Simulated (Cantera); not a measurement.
Cantera with NASA thermochemical tables; ideal gases at 1 bar, condensed phases pure. Values are per mole of reaction as written; species without (g) are pure solids or liquids, kept so even where they would boil at 1 bar. NbO: taken at fixed stoichiometry.

a) 1.333 Ti + O2(g) → 0.6667 Ti2O3
b) 1.143 Ti + O2(g) → 0.2857 Ti4O7
c) 2 Sr + O2(g) → 2 SrO
d) 2 Nb + O2(g) → 2 NbO

Task: Order these by ΔG° at 300 K, most negative first.

Result: c (-1123 kJ), a (-956 kJ), b (-918 kJ), d (-784 kJ)
